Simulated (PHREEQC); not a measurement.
Model water analysis in mmol/kgw, 20 °C, pH 6.26, pe 10.3:

| constituent | mmol/kgw |
|---|---|
| Na | 3.1 |
| K | 0.967 |
| Ca | 2.4 |
| Mg | 4.03 |
| Cl | 4.32 |
| S(6) | 4.98 |
| Alkalinity (meq/kgw) | 2.95 |
| Si | 0.107 |
| Cu(2) | 0.156 |
| N(5) | 0.202 |
| Zn | 0.00607 |
| O(0) (counted as O atoms) | 0.52 |
| Ba | 0.02 |

Valence states are taken as typed.

All values are PHREEQC results (ion-association model, wateq4f.dat), not measurements.

Precipitation was switched off in this run.

Predict the ionic strength, charge-balance error.

ionic strength 0.0235 mol/kgw; charge-balance error -0.5 %.

In which forms is Cu present?

Cu+2 38 %, CuHCO3+ 30 %, CuCO3 21 %, CuSO4 8.9 %, Cu(OH)2 1.5 % of the Cu.

Examples of supersaturated solids here: Barite, Malachite. Others may be too. Complexes and solids missing from the database can't appear. The database's zinc carbonate complexes are estimates, stronger than later reviews accept.
